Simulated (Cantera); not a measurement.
## Roasting and sulfation: FeS2 + SO2 + O2

A closed system holds: 1 mol FeS2, 0.35 mol SO2, a varied amount of O2, held at 0.250 bar.

Equilibrium computed with Cantera from the NASA thermochemical tables; the gas is ideal and each condensed phase is pure. Candidate condensed phases: Fe, FeO, FeS, FeSO4, FeS2, Fe2O3, Fe2(SO4)3, Fe3O4, S; 12 gas species. Metal and sulfide melt together well below either melting point, which pure phases cannot show. Mutual solubility and eutectic melting of coexisting phases are not modelled. The tables' stoichiometric FeO is somewhat more stable than real wüstite, so its field is too wide. FeO, FeS: taken at fixed stoichiometry. Rates play no part.

Stable condensed phases:

```
T in K \ n(O2) in mol
         0.13 0.52 0.91  1.3  1.7  2.1  2.5
   1525     A    A    B    B    B    C    D
   1425     A    A    B    B    B    C    E
   1325     A    A    F    F    F    F    E
   1225     A    A    F    F    F    F    E
   1125     A    A    F    F    F    F    E
   1025     A    A    F    F    F    F    E
    925     G    G    A    F    F    F    F
    825     H    H    H    H    H    H    H
    725     H    H    H    H    H    H    H
```

A: FeS; B: FeO + FeS; C: FeO; D: FeO + Fe3O4; E: Fe3O4; F: FeS + Fe3O4; G: FeS + FeS2; H: FeS2 + Fe3O4.
